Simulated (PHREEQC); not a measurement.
Make-up at 68 °C: 0.0042 mol NH4HS, 0.012 mol Li2CO3, 1.5 mol NaI and 0.0027 mol MnCl2 per kg of water. Closed to the air; pH follows from the charge balance.

Computed with PHREEQC (ion-association model, wateq4f.dat).

Task: The ionic strength comes out as 1.52 mol/kgw. What activity coefficients do I-, NH4+, MnOH+, CO3-2, OH- get?

Result: I- 0.89, NH4+ 0.89, MnOH+ 0.60, CO3-2 0.14, OH- 0.52.

No solid was allowed to form. Examples of supersaturated solids here: Rhodochrosite. Others may be too. The ionic strength is past about 0.7 mol/kgw, beyond the range of this activity model, so the values are rough. At this temperature some constants are extrapolated from 25 °C, and those without enthalpy data are left unchanged. The polysulfide entries of wateq4f.dat were taken out for this run.
